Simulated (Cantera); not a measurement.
Input (Python, Cantera) and output of one run.

```python
import numpy as np
import cantera as ct

gas_names = """
    H2 NO Hg NH3
""".split()
cond_names = """
    HgO(s)
""".split()


def load(file, names, dense=False):
    # The tables refer to 1 bar. Condensed volumes are neglected.
    table = {s.name: s for s in ct.Species.list_from_file(file)}
    out = []
    for n in names:
        d = dict(table[n].input_data)
        d["thermo"] = dict(d["thermo"], **{"reference-pressure": 1e5})
        if dense:
            d["equation-of-state"] = {"model": "constant-volume", "density": "1e6 g/cm^3"}
        out.append(ct.Species.from_dict(d))
    return out


species = {s.name: s for s in load("nasa_gas.yaml", gas_names) + load("nasa_condensed.yaml", cond_names)}
# Each term lists the table entries of one substance; the one whose range holds T is used.
reactions = {
    '3 H2(g) + 2 NO(g) + 2 Hg(g) = 2 NH3(g) + 2 HgO':
        [(-3, ['H2']), (-2, ['NO']), (-2, ['Hg']), (2, ['NH3']), (2, ['HgO(s)'])],
}


def pick(names, T):
    return next(species[n] for n in names if species[n].thermo.min_temp <= T <= species[n].thermo.max_temp)


results = []
for label, terms in reactions.items():
    print(label)
    print("     T/K   dH/kJ  dS/(J/K)   dG/kJ   log10 K")
    for T in [300, 523, 623, 723, 823, 923]:
        used = [(nu, pick(names, T)) for nu, names in terms]
        dH = sum(nu * s.thermo.h(T) for nu, s in used) / 1e6
        dS = sum(nu * s.thermo.s(T) for nu, s in used) / 1e3
        dG = dH - T * dS / 1e3
        logK = -dG * 1e6 / (ct.gas_constant * T * np.log(10))
        results.append((label, T, dH, dS, dG, logK, [s.name for _, s in used]))
        print(f"{T:8g} {dH:8.1f} {dS:8.1f} {dG:8.1f} {logK:8.2f}")
```

Result:

```
3 H2(g) + 2 NO(g) + 2 Hg(g) = 2 NH3(g) + 2 HgO
     T/K   dH/kJ  dS/(J/K)   dG/kJ   log10 K
     300   -578.8   -637.6   -387.5    67.47
     523   -582.0   -646.2   -244.0    24.37
     623   -581.5   -645.4   -179.4    15.04
     723   -580.2   -643.5   -115.0     8.31
     823   -578.2   -640.9    -50.8     3.22
     923   -575.7   -638.1     13.2    -0.75
```

Source: NASA polynomial tables (part measured, part estimated), evaluated in Cantera. Condensed species are held in their standard states even where they would react or evaporate.
